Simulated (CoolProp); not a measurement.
A single-stage vapour-compression cycle with the fluid: evaporating at 271.15 K (dew point), condensing at 301.15 K (bubble point), superheat 2 K, subcooling 5 K, compressor efficiency 0.6, no pressure losses. The same conditions are run with several fluids, on thermodynamics alone (safety and materials aside).

Model: reference Helmholtz-energy equation of state of each fluid (n-perfluorobutane: Gao 2022; propylene: Lemmon 2013; R143a: Lemmon and Jacobsen 2000; R1234ze(E): Thol 2016; C3F8 (R218): Lemmon 2006; n-pentane: Thol 2019), in CoolProp.

```tsv
fluid	cooling COP	pressure ratio	discharge temperature (K)	refrigerating effect (kJ/kg)	volumetric capacity (kJ/m³)
n-perfluorobutane	(withheld)	2.90	301.2	71.2	794
propylene	4.80	2.26	324.2	321	3690
R143a	(withheld)	2.34	318.2	153	3870
R1234ze(E)	4.88	2.71	314.7	154	1660
C3F8 (R218)	4.37	2.42	301.2	64.7	2380
n-pentane	5.05	(withheld)	314.6	333	239
```

Q: Fill in the missing entries.

A: 
- n-perfluorobutane, cooling COP: 4.58
- R143a, cooling COP: 4.66
- n-pentane, pressure ratio: 3.42

The compression ends wet for: n-perfluorobutane; C3F8 (R218).
